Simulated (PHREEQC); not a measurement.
PHREEQC input (ion-association model, phreeqc.dat):

```
SOLUTION 1
  temp 25
  units mol/kgw
  pH 7 charge
  N(5) 0.15
  Al 0.042
  C(4) 0.00045
END
```

Output (species under 1e-12 mol/kgw left out):

```
Initial solution 1.

-----------------------------Solution composition------------------------------

	Elements           Molality       Moles

	Al                4.200e-02   4.200e-02
	C(4)              4.500e-04   4.500e-04
	N(5)              1.500e-01   1.500e-01

----------------------------Description of solution----------------------------

                                       pH  =   1.725      Charge balance
                                       pe  =   4.000
    Specific Conductance (µS/cm,  25°C)  = 18124
                        Density (g/cm³)  =   1.00468
                               Volume (L)  =   1.00577
                        Activity of water  =   0.996
                 Ionic strength (mol/kgw)  =   2.760e-01
                       Mass of water (kg)  =   1.000e+00
                 Total alkalinity (eq/kg)  =  -2.400e-02
                       Total CO2 (mol/kg)  =   4.500e-04
                       Temperature (°C)  =  25.00
                  Electrical balance (eq)  =   2.834e-11
 Percent error, 100*(Cat-|An|)/(Cat+|An|)  =   0.00
                               Iterations  =  11
                                  Total H  = 1.110365e+02
                                  Total O  = 5.595713e+01

----------------------------Distribution of species----------------------------

                                               Log       Log       Log    mole V
   Species          Molality    Activity  Molality  Activity     Gamma  cm³/mol

   H+              2.401e-02   1.886e-02    -1.620    -1.725    -0.105      0.00
   H2O             5.551e+01   9.963e-01     1.744    -0.002     0.000     18.07
Al            4.200e-02
   Al+3            4.199e-02   4.772e-03    -1.377    -2.321    -0.945    -40.68
   AlOH+2          8.984e-06   2.504e-06    -5.047    -5.601    -0.555    -26.85
   Al(OH)2+        1.427e-09   1.037e-09    -8.845    -8.984    -0.139     (0)
C(4)          4.500e-04
   CO2             4.500e-04   4.795e-04    -3.347    -3.319     0.028     34.43
   HCO3-           1.551e-08   1.127e-08    -7.809    -7.948    -0.139     25.78
   (CO2)2          3.960e-09   4.220e-09    -8.402    -8.375     0.028     68.87
N(5)          1.500e-01
   NO3-            1.500e-01   9.990e-02    -0.824    -1.000    -0.177     29.98

------------------------------Saturation indices-------------------------------

  Phase               SI** log IAP   log K(298 K,   1 atm)

  Al(OH)3(a)       -7.95      2.85   10.80  Al(OH)3
  CO2(g)           -1.85     -3.32   -1.47  CO2
  Gibbsite         -5.26      2.85    8.11  Al(OH)3
  H2(g)           -11.50    -14.60   -3.10  H2
  H2O(g)           -1.50     -0.00    1.50  H2O
  O2(g)           -60.29    -63.18   -2.89  O2

**For a gas, SI = log10(fugacity). Fugacity = pressure * phi / 1 atm.
  For ideal gases, phi = 1.
```

No solid was allowed to form. Rows of some solids may be left out of the saturation table. The pe isn't typed and stays at its default of 4, so the indices of metals, sulfur and redox gases mean little.
